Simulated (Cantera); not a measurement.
Cantera with NASA thermochemical tables; ideal gases at 1 bar, condensed phases pure. Values are per mole of reaction as written; species without (g) are pure solids or liquids, kept so even where they would boil at 1 bar. NbO: taken at fixed stoichiometry.

Q: Between 1000 and 1900 K, where is each reaction favourable under standard conditions?
- 3 NbO + N2O(g) = 2 NO2(g) + 3 Nb

A: 
- 3 NbO + N2O(g) = 2 NO2(g) + 3 Nb: ΔG° is 1023 kJ at 1000 K and 841 kJ at 1900 K; it stays positive (K < 1). ΔH° is 1212 kJ and ΔS° 195 J/K at 1900 K.
